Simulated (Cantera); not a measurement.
A Cantera script and its output.

```python
import numpy as np
import cantera as ct

gas = ct.Solution("gri30.yaml")
gas.TPX = 773, 34000, {'C2H4': 1, 'O2': 6.67, 'N2': 25.1}
inlet = ct.Reservoir(gas, clone=True)
gas.equilibrate("HP")  # start burning
reactor = ct.IdealGasConstPressureReactor(gas, energy="on", clone=False)
exhaust = ct.Reservoir(gas, clone=True)
tau = [0.36, 0.13, 0.046, 0.017, 0.006, 0.0021, 0.00077, 0.00028, 9.9e-05][0]
for a, b in ((inlet, reactor), (reactor, exhaust)):
    ct.MassFlowController(a, b, mdot=lambda t: reactor.mass / tau)
net = ct.ReactorNet([reactor])
show = ['C2H4', 'O2', 'CO2', 'HCO', 'CO', 'NO', 'CH2O']

rows = []
print(f"{'tau/s':>10s}{'T/K':>9s}" + "".join(f"{s:>11s}" for s in show))
for tau in [0.36, 0.13, 0.046, 0.017, 0.006, 0.0021, 0.00077, 0.00028, 9.9e-05]:
    net.initial_time = 0.0
    net.advance(30 * tau)
    before = gas.X
    net.advance(40 * tau)
    drift = np.max(np.abs(gas.X - before) / (gas.X + 1e-9))
    rows.append([gas.T, *gas[show].X, drift])
    print(f"{tau:10.3e}{gas.T:9.1f}" + "".join(f"{x:11.3e}" for x in gas[show].X))
```

Output:

```
     tau/s      T/K       C2H4         O2        CO2        HCO         CO         NO       CH2O
 3.600e-01   1867.5  1.787e-06  1.115e-01  6.035e-02  8.385e-09  6.053e-04  1.241e-04  1.549e-07
 1.300e-01   1857.0  3.193e-06  1.114e-01  5.980e-02  2.508e-08  1.109e-03  8.012e-05  3.277e-07
 4.600e-02   1838.5  5.651e-06  1.113e-01  5.878e-02  7.656e-08  2.032e-03  4.863e-05  6.925e-07
 1.700e-02   1809.7  9.912e-06  1.112e-01  5.719e-02  2.198e-07  3.479e-03  2.898e-05  1.406e-06
 6.000e-03   1764.7  1.885e-05  1.113e-01  5.468e-02  6.444e-07  5.766e-03  1.769e-05  2.959e-06
 2.100e-03   1703.0  3.998e-05  1.120e-01  5.094e-02  1.843e-06  9.166e-03  1.164e-05  6.527e-06
 7.700e-04   1631.0  9.622e-05  1.143e-01  4.523e-02  4.952e-06  1.439e-02  7.009e-06  1.543e-05
 2.800e-04   1547.1  3.128e-04  1.204e-01  3.496e-02  1.374e-05  2.367e-02  2.852e-06  4.593e-05
 9.900e-05    773.0  3.052e-02  2.035e-01 -9.399e-16 -9.046e-23 -3.312e-15 -6.308e-21 -2.592e-16
```

Cantera simulation using GRI-Mech 3.0 (53 species, 325 reactions); the numbers are that mechanism's predictions, not measurements. GRI-Mech 3.0 was tuned for natural gas; its chemistry of ethylene as a main component is partial and can be far from experiment.
